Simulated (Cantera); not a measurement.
A closed system holds: 1 mol PbO, 0.43 mol CH4, 7.9 mol N2, 13 mol CO, equilibrated at 10.0 Torr.

Method: chemical equilibrium by Gibbs-energy minimisation in Cantera with the NASA 1993 tables (ideal gas, pure condensed phases). Candidate condensed phases: C, C6H6, C7H8, C8H18, H2O, Pb, PbO, PbO2, Pb3O4; 139 gas species. Equilibrium is a limit: real reactors are often held back by kinetics, nucleation or transport.

Task: At 2250 K, list the 5 most abundant gas species with their mole fractions, and the condensed phases.

Result: CO 0.557, N2 0.339, Pb 0.0428, H2 0.0266, CO2 0.0190. Condensed: gas only.
